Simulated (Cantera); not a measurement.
# Reactions in the system Cl-O-Ti

Standard-state values (1 bar) from the NASA 1993 polynomials, evaluated with Cantera. Values are per mole of reaction as written; species without (g) are pure solids or liquids, kept so even where they would boil at 1 bar. TiO: taken at fixed stoichiometry.

TiO₂ + 2 TiCl₂ = TiCl₄(g) + 2 TiO

```tsv
T (K)	ΔH° (kJ)	ΔS° (J/K)	ΔG° (kJ)	log10 K
725	118.6	181.7	-13.2	0.95
775	117.6	180.3	-22.2	1.50
825	116.5	179.0	-31.2	1.97
875	115.4	177.8	-40.1	2.39
925	114.4	176.6	-49.0	2.77
975	113.3	175.5	-57.8	3.09
1025	112.2	174.4	-66.5	3.39
```
